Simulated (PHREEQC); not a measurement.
PHREEQC input (ion-association model, wateq4f.dat):

```
SOLUTION 1
  temp 25
  units mmol/kgw
  pH 7 charge
  F 85.2
  N(-3) 32.8
  Si 8.9
  B 0.45
  S(6) 0.1
END
```

Output (species under 1e-12 mol/kgw left out):

```
Initial solution 1.

-----------------------------Solution composition------------------------------

	Elements           Molality       Moles

	B                 4.500e-04   4.500e-04
	F                 8.520e-02   8.520e-02
	N(-3)             3.280e-02   3.280e-02
	S(6)              1.000e-04   1.000e-04
	Si                8.900e-03   8.900e-03

----------------------------Description of solution----------------------------

                                       pH  =   3.129      Charge balance
                                       pe  =   4.000
                        Activity of water  =   0.999
                 Ionic strength (mol/kgw)  =   4.263e-02
                       Mass of water (kg)  =   1.000e+00
                 Total alkalinity (eq/kg)  =  -5.260e-02
                       Temperature (°C)  =  25.00
                  Electrical balance (eq)  =  -1.057e-14
 Percent error, 100*(Cat-|An|)/(Cat+|An|)  =  -0.00
                               Iterations  =  13
                                  Total H  = 1.111593e+02
                                  Total O  = 5.550663e+01

----------------------------Distribution of species----------------------------

                                               Log       Log       Log    mole V
   Species          Molality    Activity  Molality  Activity     Gamma  cm³/mol

   H+              8.647e-04   7.438e-04    -3.063    -3.129    -0.065      0.00
   OH-             1.635e-11   1.344e-11   -10.786   -10.872    -0.085     (0)
   H2O             5.551e+01   9.988e-01     1.744    -0.001     0.000     18.07
B             4.500e-04
   BF4-            4.364e-04   3.547e-04    -3.360    -3.450    -0.090     (0)
   BF3OH-          1.209e-05   9.822e-06    -4.918    -5.008    -0.090     (0)
   BF2(OH)2-       1.243e-06   1.010e-06    -5.905    -5.995    -0.090     (0)
   H3BO3           2.223e-07   2.245e-07    -6.653    -6.649     0.004     (0)
   BF(OH)3-        1.309e-09   1.064e-09    -8.883    -8.973    -0.090     (0)
F             8.520e-02
   F-              1.448e-02   1.190e-02    -1.839    -1.924    -0.085     (0)
   HF              1.315e-02   1.328e-02    -1.881    -1.877     0.004     (0)
   SiF6-2          8.900e-03   4.314e-03    -2.051    -2.365    -0.315     (0)
   HF2-            7.378e-04   6.065e-04    -3.132    -3.217    -0.085     (0)
   H2F2            4.550e-04   4.595e-04    -3.342    -3.338     0.004     (0)
   BF4-            4.364e-04   3.547e-04    -3.360    -3.450    -0.090     (0)
   BF3OH-          1.209e-05   9.822e-06    -4.918    -5.008    -0.090     (0)
   BF2(OH)2-       1.243e-06   1.010e-06    -5.905    -5.995    -0.090     (0)
   BF(OH)3-        1.309e-09   1.064e-09    -8.883    -8.973    -0.090     (0)
N(-3)         3.280e-02
   NH4+            3.278e-02   2.722e-02    -1.484    -1.565    -0.081     (0)
   NH4SO4-         1.630e-05   1.360e-05    -4.788    -4.867    -0.079     (0)
   NH3             2.085e-08   2.085e-08    -7.681    -7.681     0.000     (0)
S(6)          1.000e-04
   SO4-2           8.033e-05   3.878e-05    -4.095    -4.411    -0.316     (0)
   NH4SO4-         1.630e-05   1.360e-05    -4.788    -4.867    -0.079     (0)
   HSO4-           3.377e-06   2.804e-06    -5.471    -5.552    -0.081     (0)
Si            8.900e-03
   SiF6-2          8.900e-03   4.314e-03    -2.051    -2.365    -0.315     (0)
   H4SiO4          3.225e-09   3.256e-09    -8.492    -8.487     0.004     (0)

------------------------------Saturation indices-------------------------------

  Phase               SI** log IAP   log K(298 K,   1 atm)

  Chalcedony       -4.93     -8.49   -3.55  SiO2
  Cristobalite     -4.90     -8.49   -3.59  SiO2
  H2(g)           -14.26    -17.41   -3.15  H2
  H2O(g)           -1.51     -0.00    1.51  H2O
  NH3(g)           -9.45     -7.68    1.77  NH3
  O2(g)           -54.67    -57.57   -2.89  O2
  Quartz           -4.51     -8.49   -3.98  SiO2
  Silicagel        -5.47     -8.49   -3.02  SiO2
  SiO2(a)          -5.77     -8.49   -2.71  SiO2

**For a gas, SI = log10(fugacity). Fugacity = pressure * phi / 1 atm.
  For ideal gases, phi = 1.
```

This is a speciation only: nothing precipitates in the calculation. SiF6-2 is the database's only silicon fluoride. Real BF4- forms and hydrolyses slowly; the run takes it at equilibrium. Rows of some solids may be left out of the saturation table. The pe isn't typed and stays at its default of 4, so the indices of metals, sulfur and redox gases mean little.
